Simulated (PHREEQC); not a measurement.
Solution (90 °C): 0.0014 mol/kgw H3AsO3 and 0.0023 mol/kgw NaHCO3. Closed to the air; pH follows from the charge balance.

The numbers come from PHREEQC with the ion-association model, wateq4f.dat.

```
Item                       Result
----------------  ---------------
pH                           7.40
ionic strength    0.00230 mol/kgw
total alkalinity      2.30 meq/kg
```

| species | molality | activity | log γ |
|---|---|---|---|
| Na+ | 0.00230 | 0.00216 | -0.026 |
| HCO3- | 0.00210 | 0.00198 | -0.026 |
| H3AsO3 | 0.00123 | 0.00123 | 0.000 |
| CO2 | 0.000188 | 0.000188 | 0.000 |
| H2AsO3- | 0.000171 | 0.000160 | -0.026 |
| OH- | 9.96e-6 | 9.37e-6 | -0.027 |
| CO3-2 | 4.65e-6 | 3.67e-6 | -0.103 |
| NaHCO3 | 2.41e-6 | 2.41e-6 | 0.000 |
| NaCO3- | 2.31e-6 | 2.18e-6 | -0.026 |

This is a speciation only: nothing precipitates in the calculation. Constants without temperature data keep their 25 °C values here.
